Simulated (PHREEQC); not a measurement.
Dissolve 3.6 mmol/kgw HF, 110 mmol/kgw NaF and 0.31 mmol/kgw (NH4)2SiF6 at 25 °C. Closed to the air; pH follows from the charge balance.

The numbers come from PHREEQC with the ion-association model, phreeqc.dat.

**Question.** Give the saturation index SI = log(IAP/K) of Quartz (SiO2), Chalcedony (SiO2), before anything precipitates. Which could form?

**Answer.** Quartz -4.91; Chalcedony -5.34. All of them are undersaturated. (pH 4.66.)

SiF6-2 is the database's only silicon fluoride.
